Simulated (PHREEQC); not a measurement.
1 mol of Quartz (SiO2) reacts with 1 kg of water at 60 °C by the database's rate law, with 7.7 m² per mol, salt factor 1. Oxygen alone is held at its pressure in air (log pO2 = -0.68). No CO2 enters from the air. No other solid was allowed to form.

Model: ion-association model, phreeqc.dat, run in PHREEQC.

Question: Predict dissolved Si (mol/kgw) at time (s) = 1.88e7, 7.50e7, 1.50e8, 1.88e8, 2.44e8.

Answer: 
| time (s) | dissolved Si (mol/kgw) |
|---|---|
| 1.88e7 | 0.000108 |
| 7.50e7 | 0.000251 |
| 1.50e8 | 0.000294 |
| 1.88e8 | 0.000299 |
| 2.44e8 | 0.000302 |

Away from 25 °C the constants follow the database's enthalpies or fits; those with neither stay at their 25 °C values.
